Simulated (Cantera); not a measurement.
A closed system holds: 1 mol SiH2Cl2, a varied amount of CH4, 14 mol H2, equilibrated at 1.33 mbar.

Equilibrium computed with Cantera from the NASA thermochemical tables; the gas is ideal and each condensed phase is pure. Candidate condensed phases: C, C6H6, C7H8, C8H18, Si, SiC; 109 gas species. Mutual solubility and eutectic melting of coexisting phases are not modelled. The tables' values for SiCl3 are old estimates. The numbers say what is thermodynamically allowed, not how fast it happens.

Stable condensed phases, one row left out:

```
T in °C \ n(CH4) in mol
         0.13 0.23 0.33 0.43 0.53 0.64 0.74 0.84 0.94    1
   1625     A    A    A    A    B    B    B    B    B    C
   1475     A    A    A    A    A    B    B    B    B    C
   1400     A    A    A    A    A    B    B    B    B    C
   1325     A    A    A    A    A    B    B    B    B    C
   1250     A    A    A    A    A    A    B    B    B    C
   1175     A    A    A    A    A    A    B    B    B    C
   1100     A    A    A    A    A    A    B    B    B    C
   1025     A    A    A    A    A    A    B    B    B    C
    950     A    A    A    A    A    A    B    B    B    C
    875     A    A    A    A    A    A    B    B    B    C
```

A: Si + SiC; B: SiC; C: C + SiC.

Q: Give the row for 1550 °C.

A: 0.13: Si + SiC; 0.23: Si + SiC; 0.33: Si + SiC; 0.43: Si + SiC; 0.53: Si + SiC; 0.64: SiC; 0.74: SiC; 0.84: SiC; 0.94: SiC; 1: C + SiC.
